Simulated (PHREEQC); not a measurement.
PHREEQC input (ion-association model, phreeqc.dat):

```
SOLUTION 1
  temp 10
  units mol/kgw
  pH 7 charge
  F 0.020152
  N(-3) 0.0069
  Si 4.2e-05
END
```

Output (species under 1e-10 mol/kgw left out):

```
Initial solution 1.

-----------------------------Solution composition------------------------------

	Elements           Molality       Moles

	F                 2.015e-02   2.015e-02
	N(-3)             6.900e-03   6.900e-03
	Si                4.200e-05   4.200e-05

----------------------------Description of solution----------------------------

                                       pH  =   2.869      Charge balance
                                       pe  =   4.000
    Specific Conductance (µS/cm,  10°C)  = 936
                        Density (g/cm³)  =   0.99997
                               Volume (L)  =   1.00055
                        Activity of water  =   1.000
                 Ionic strength (mol/kgw)  =   8.411e-03
                       Mass of water (kg)  =   1.000e+00
                 Total alkalinity (eq/kg)  =  -1.325e-02
                       Temperature (°C)  =  10.00
                  Electrical balance (eq)  =   2.589e-18
 Percent error, 100*(Cat-|An|)/(Cat+|An|)  =   0.00
                               Iterations  =  10
                                  Total H  = 1.110531e+02
                                  Total O  = 5.550622e+01

----------------------------Distribution of species----------------------------

                                               Log       Log       Log    mole V
   Species          Molality    Activity  Molality  Activity     Gamma  cm³/mol

   H+              1.469e-03   1.352e-03    -2.833    -2.869    -0.036      0.00
   H2O             5.551e+01   9.995e-01     1.744    -0.000     0.000     18.02
F             2.015e-02
   HF              1.132e-02   1.134e-02    -1.946    -1.945     0.001     11.64
   F-              7.985e-03   7.260e-03    -2.098    -2.139    -0.041     -1.63
   HF2-            2.998e-04   2.730e-04    -3.523    -3.564    -0.041     21.14
   SiF6-2          4.200e-05   2.913e-05    -4.377    -4.536    -0.159     41.37
N(-3)         6.900e-03
   NH4+            6.900e-03   6.257e-03    -2.161    -2.204    -0.042     17.34
   NH3             8.606e-10   8.623e-10    -9.065    -9.064     0.001     23.51
Si            4.200e-05
   SiF6-2          4.200e-05   2.913e-05    -4.377    -4.536    -0.159     41.37

------------------------------Saturation indices-------------------------------

  Phase               SI** log IAP   log K(283 K,   1 atm)

  Chalcedony       -7.30    -11.04   -3.73  SiO2
  H2(g)           -13.76    -16.82   -3.05  H2
  H2O(g)           -1.91     -0.00    1.91  H2O
  NH3(g)          -11.19     -9.06    2.13  NH3
  O2(g)           -61.07    -63.84   -2.77  O2
  Quartz           -6.82    -11.04   -4.21  SiO2
  SiO2(a)          -8.20    -11.04   -2.84  SiO2

**For a gas, SI = log10(fugacity). Fugacity = pressure * phi / 1 atm.
  For ideal gases, phi = 1.
```

Precipitation was switched off in this run. Complexes and solids missing from the database can't appear. Constants without temperature data keep their 25 °C values here. SiF6-2 is the database's only silicon fluoride. Rows of some solids may be left out of the saturation table. The pe isn't typed and stays at its default of 4, so the indices of metals, sulfur and redox gases mean little. The printed conductance leaves out ions that have no diffusion coefficient in the database. Solids whose constants lack an enthalpy keep their 25 °C log K in the table.
